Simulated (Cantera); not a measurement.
An isothermal, constant-pressure homogeneous reactor starts with C₂H₆ : O₂ : N₂ = 0.027 : 0.021 : 1 (molar parts), equivalence ratio 4.5, at 1125 K and 5.00 bar.

Detailed kinetics in Cantera: GRI-Mech 3.0 (53 species, 325 reactions). The temperature is held fixed by assumption; the heat of reaction is taken as removed at once.

One state of this run: x C₂H₆ = 0.000552; x O₂ = 5.54e-7; x CO = 0.0154; x CH₃ = 2.05e-7; x H₂ = 0.0158. x: mole fraction; the columns are a selection and need not sum to one.

Task: Which value of t (s) does it belong to?
A) 1.23e-5
B) 0.0811
C) 0.285
D) 1.00

Result: C, 0.285
